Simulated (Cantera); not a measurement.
**Adiabatic ignition**

An adiabatic, constant-volume homogeneous reactor starts with C2H4 : O2 : N2 = 1 : 3.49 : 13.1 (molar parts), equivalence ratio 0.86, at 1498 K and 3680 Torr.

Computed with Cantera and GRI-Mech 3.0 (53 species, 325 reactions). GRI-Mech 3.0 was tuned for natural gas; its chemistry of ethylene as a main component is partial and can be far from experiment. Above 3000 K some thermodynamic fits are extrapolated.

```
t (s)     T (K)  P (bar)  x C2H4    x O2   x C2H     x H2   x C2H2
--------  -----  -------  ------  ------  ------  -------  -------
1.00e-6    1498     4.90  0.0568   0.198  <1e-12  1.06e-6  1.06e-6
3.43e-6    1498     4.90  0.0568   0.198  <1e-12  4.77e-6  3.80e-6
1.17e-5    2920     10.1  <1e-12  0.0471  <1e-12   0.0104   <1e-12
4.03e-5    3093     10.6  <1e-12  0.0402  <1e-12  0.00817   <1e-12
0.000138   3078     10.5  <1e-12  0.0360  <1e-12  0.00829   <1e-12
0.000473   3076     10.5  <1e-12  0.0354  <1e-12  0.00831   <1e-12
0.00162    3076     10.5  <1e-12  0.0354  <1e-12  0.00831   <1e-12
0.00555    3076     10.5  <1e-12  0.0354  <1e-12  0.00831   <1e-12
0.0190     3076     10.5  <1e-12  0.0354  <1e-12  0.00831   <1e-12
0.0652     3076     10.5  <1e-12  0.0354  <1e-12  0.00831   <1e-12
0.224      3076     10.5  <1e-12  0.0354  <1e-12  0.00831   <1e-12
0.766      3076     10.5  <1e-12  0.0354  <1e-12  0.00831   <1e-12
2.63       3076     10.5  <1e-12  0.0354  <1e-12  0.00831   <1e-12
9.00       3076     10.5  <1e-12  0.0354  <1e-12  0.00831   <1e-12
```
x: mole fraction; the columns are a selection and need not sum to one.

| Property | Value |
|---|---|
| time of steepest temperature rise | 9.09 µs |
| temperature at 9.00 s | 3076 K |
| equilibrium temperature | 3076 K |
| x(C2H4) at 9.00 s | <1e-12 (gas-phase equilibrium <1e-12) |
| x(O2) at 9.00 s | 0.0354 (gas-phase equilibrium 0.0354) |
| x(C2H) at 9.00 s | <1e-12 (gas-phase equilibrium <1e-12) |
